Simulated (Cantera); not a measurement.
## Silicates and aluminates: Al₂O₃ + O₂ + MgCl₂

Feed: 1 mol Al₂O₃, 6.3 mol O₂, 0.67 mol MgCl₂, equilibrated at 750 Torr.

Equilibrium computed with Cantera from the NASA thermochemical tables; the gas is ideal and each condensed phase is pure. Candidate condensed phases: Al, AlCl₃, Al₂O₃, Mg, MgAl₂O₄, MgCl₂, MgO; 22 gas species. Mutual solubility and eutectic melting of coexisting phases are not modelled. Condensed phases not in the tables: alloys, solid solutions and most ternary compounds. Kinetics and transport are ignored.

From 1425 K to 2325 K the condensed part is Al₂O₃(s) + MgAl₂O₄(s). At 2400 K the condensed part is Al₂O₃(l) + MgAl₂O₄(s). The main Al-bearing gas is AlCl₃ at 1425 K and AlOCl at 2400 K.

| T (K) | x O₂ | x Cl | x Cl₂ | x MgCl₂ | x O | x ClO | x AlCl₃ | n Al₂O₃(s) | n MgAl₂O₄(s) | n Al₂O₃(l) |
|---|---|---|---|---|---|---|---|---|---|---|
| 1425 | 0.894 | 0.0106 | 0.0947 | 0.000339 | 1.31e-6 | 0.000272 | 4.65e-6 | 0.332 | 0.668 | 0 |
| 1500 | 0.891 | 0.0175 | 0.0902 | 0.000814 | 3.83e-6 | 0.000407 | 1.21e-5 | 0.335 | 0.665 | 0 |
| 1575 | 0.887 | 0.0274 | 0.0838 | 0.00173 | 1.01e-5 | 0.000578 | 2.74e-5 | 0.342 | 0.658 | 0 |
| 1650 | 0.881 | 0.0401 | 0.0750 | 0.00329 | 2.43e-5 | 0.000777 | 5.38e-5 | 0.352 | 0.648 | 0 |
| 1725 | 0.874 | 0.0554 | 0.0641 | 0.00553 | 5.43e-5 | 0.000989 | 9.16e-5 | 0.368 | 0.632 | 0 |
| 1800 | 0.866 | 0.0719 | 0.0519 | 0.00830 | 0.000113 | 0.00119 | 0.000134 | 0.387 | 0.613 | 0 |
| 1875 | 0.859 | 0.0883 | 0.0397 | 0.0111 | 0.000223 | 0.00136 | 0.000171 | 0.407 | 0.592 | 0 |
| 1950 | 0.852 | 0.103 | 0.0289 | 0.0135 | 0.000417 | 0.00149 | 0.000192 | 0.425 | 0.575 | 0 |
| 2025 | 0.846 | 0.116 | 0.0203 | 0.0152 | 0.000744 | 0.00158 | 0.000195 | 0.437 | 0.562 | 0 |
| 2100 | 0.841 | 0.125 | 0.0140 | 0.0160 | 0.00128 | 0.00162 | 0.000184 | 0.443 | 0.556 | 0 |
| 2175 | 0.837 | 0.133 | 0.00951 | 0.0161 | 0.00211 | 0.00163 | 0.000165 | 0.445 | 0.554 | 0 |
| 2250 | 0.833 | 0.139 | 0.00650 | 0.0158 | 0.00337 | 0.00162 | 0.000143 | 0.443 | 0.556 | 0 |
| 2325 | 0.829 | 0.144 | 0.00447 | 0.0151 | 0.00522 | 0.00160 | 0.000122 | 0.439 | 0.561 | 0 |
| 2400 | 0.827 | 0.144 | 0.00298 | 0.0163 | 0.00789 | 0.00154 | 8.83e-5 | 0 | 0.552 | 0.447 |
x: gas mole fraction; n: condensed amount in mol.
